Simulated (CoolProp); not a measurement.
CF3OCH3 (HFE-143m) at several states: fugacity coefficient from the reference equation and from simpler models built on Tc = 104.8 °C, pc = 3.645 MPa, ω = 0.289; each cubic takes its own stable root.

Model: reference Helmholtz-energy equation of state, Akasaka 2012, in CoolProp.

```
T (°C)  p (MPa)   phase  reference
------  -------  ------  ---------
-14.45    0.275  liquid     0.5102
93.85       7.2  liquid     0.3285
2.55       5.48  liquid    0.05663
```

Problem. How far does each simpler model (van der Waals, Redlich-Kwong, Soave-Redlich-Kwong, Peng-Robinson) lie from the reference over these 3 states: mean and median of the absolute difference, and the worst?

Solution. 
- van der Waals: mean 114.0 %, median 85.4 %, worst +231.3 % at 2.55 °C and 5.48 MPa
- Redlich-Kwong: mean 49.9 %, median 63.6 %, worst +74.5 % at -14.45 °C and 0.275 MPa
- Soave-Redlich-Kwong: mean 5.6 %, median 6.4 %, worst +8.6 % at 93.85 °C and 7.2 MPa
- Peng-Robinson: mean 2.3 %, median 2.5 %, worst +2.9 % at 93.85 °C and 7.2 MPa

At some of these states van der Waals gives the other phase, because its saturation line lies elsewhere.
